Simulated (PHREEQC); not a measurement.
Part of a PHREEQC output (ion-association model, phreeqc.dat) (species under 1e-09 mol/kgw left out):

```
Initial solution 1.

-----------------------------Solution composition------------------------------

	Elements           Molality       Moles

	B                 2.400e-06   2.400e-06
	Cl                8.800e-03   8.800e-03
	Cu(2)             2.300e-03   2.300e-03
	F                 9.600e-06   9.600e-06
	Fe(3)             1.400e-03   1.400e-03

----------------------------Description of solution----------------------------

                                       pH  =   2.923      Charge balance
                                       pe  =   4.000
    Specific Conductance (µS/cm,  25°C)  = 1256
                        Density (g/cm³)  =   1.00194
                               Volume (L)  =   0.99862
                        Activity of water  =   1.000
                 Ionic strength (mol/kgw)  =   1.289e-02
                       Mass of water (kg)  =   1.000e+00
                 Total alkalinity (eq/kg)  =  -2.810e-03
                       Temperature (°C)  =  25.00
                           Pressure (atm)  = 100.00
                  Electrical balance (eq)  =   7.774e-18
 Percent error, 100*(Cat-|An|)/(Cat+|An|)  =   0.00
                               Iterations  =  12
                                  Total H  = 1.110151e+02
                                  Total O  = 5.550753e+01

----------------------------Distribution of species----------------------------

                                               Log       Log       Log    mole V
   Species          Molality    Activity  Molality  Activity     Gamma  cm³/mol

   H+              1.320e-03   1.195e-03    -2.879    -2.923    -0.043      0.00
   H2O             5.551e+01   9.998e-01     1.744    -0.000     0.000     17.99
B             2.400e-06
   H3BO3           2.400e-06   2.407e-06    -5.620    -5.618     0.001     38.96
Cl            8.800e-03
   Cl-             8.728e-03   7.769e-03    -2.059    -2.110    -0.051     18.21
   FeCl+2          3.646e-05   2.331e-05    -4.438    -4.632    -0.194     (0)
   CuCl+           3.338e-05   2.974e-05    -4.476    -4.527    -0.050      0.71
   FeCl2+          9.738e-07   8.707e-07    -6.012    -6.060    -0.049     (0)
   CuCl2           1.178e-07   1.182e-07    -6.929    -6.928     0.001     31.02
Cu(2)         2.300e-03
   Cu+2            2.266e-03   1.469e-03    -2.645    -2.833    -0.188    -25.45
   CuCl+           3.338e-05   2.974e-05    -4.476    -4.527    -0.050      0.71
   CuCl2           1.178e-07   1.182e-07    -6.929    -6.928     0.001     31.02
   CuOH+           1.338e-08   1.192e-08    -7.873    -7.924    -0.050     (0)
   CuF+            1.118e-09   9.970e-10    -8.952    -9.001    -0.050     (0)
F             9.600e-06
   FeF+2           9.460e-06   6.048e-06    -5.024    -5.218    -0.194     (0)
   HF              7.019e-08   7.040e-08    -7.154    -7.152     0.001     12.70
   F-              4.668e-08   4.151e-08    -7.331    -7.382    -0.051     -0.97
   FeF2+           1.113e-08   9.955e-09    -7.953    -8.002    -0.049     (0)
   CuF+            1.118e-09   9.970e-10    -8.952    -9.001    -0.050     (0)
Fe(3)         1.400e-03
   FeOH+2          8.386e-04   5.361e-04    -3.076    -3.271    -0.194     (0)
   Fe+3            2.257e-04   9.228e-05    -3.647    -4.035    -0.388     (0)
   Fe(OH)2+        1.784e-04   1.597e-04    -3.749    -3.797    -0.048     (0)
   Fe2(OH)2+4      4.843e-05   7.735e-06    -4.315    -5.112    -0.797     (0)
   FeCl+2          3.646e-05   2.331e-05    -4.438    -4.632    -0.194     (0)
   FeF+2           9.460e-06   6.048e-06    -5.024    -5.218    -0.194     (0)
   Fe3(OH)4+5      4.536e-06   2.581e-07    -5.343    -6.588    -1.245     (0)
   FeCl2+          9.738e-07   8.707e-07    -6.012    -6.060    -0.049     (0)
   Fe(OH)3         1.846e-08   1.851e-08    -7.734    -7.733     0.001     (0)
   FeF2+           1.113e-08   9.955e-09    -7.953    -8.002    -0.049     (0)

------------------------------Saturation indices-------------------------------

  Phase               SI** log IAP   log K(298 K, 100 atm)

  Fe(OH)3(a)       -0.06      4.73    4.80  Fe(OH)3
  Goethite          5.76      4.73   -1.03  FeOOH
  H2(g)           -13.89    -17.05   -3.15  H2
  H2O(g)           -1.47     -0.00    1.47  H2O
  Hematite         13.51      9.47   -4.05  Fe2O3
  O2(g)           -55.43    -58.38   -2.95  O2

**For a gas, SI = log10(fugacity). Fugacity = pressure * phi / 1 atm.
  For ideal gases, phi = 1.
```

Problem. What share of the Fe does its main species hold, and what mean charge does dissolved Fe carry?

Solution. FeOH+2 holds 60 % of the Fe; over all its species the charge per Fe is 2.03.

This is a speciation only: nothing precipitates in the calculation. Saturation is exceeded, for instance for Hematite (slow to form), Goethite (slow to form); the values hold only as long as no solid forms. Complexes and solids missing from the database can't appear. Under pressure, the constants of complexes without a molar volume in the database are unreliable. Real BF4- forms and hydrolyses slowly; the run takes it at equilibrium. Fluoro complexes past AlF4- and FeF3 are missing from the database. Rows of some solids may be left out of the saturation table. The pe isn't typed and stays at its default of 4, so the indices of metals, sulfur and redox gases mean little. The printed conductance leaves out ions that have no diffusion coefficient in the database. Solids without a molar volume get a wrong pressure term in the table.
